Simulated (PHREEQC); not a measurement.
Make-up at 25 °C: 0.48 mol/kgw KCl, 0.03 mol/kgw NaHCO3 and 4.8e-05 mol/kgw H4SiO4. Closed to the air; pH follows from the charge balance.

Model: Pitzer model, pitzer.dat, run in PHREEQC.

Task: Give the saturation index SI = log(IAP/K) of SiO2(a) (SiO2), Sylvite (KCl), Halite (NaCl), Nahcolite (NaHCO3), Kalicinite (KHCO3), before anything precipitates. Which could form?

Result: SiO2(a) -1.64; Sylvite -1.91; Halite -3.78; Nahcolite -3.00; Kalicinite -2.62. All of them are undersaturated. (pH 7.95.)
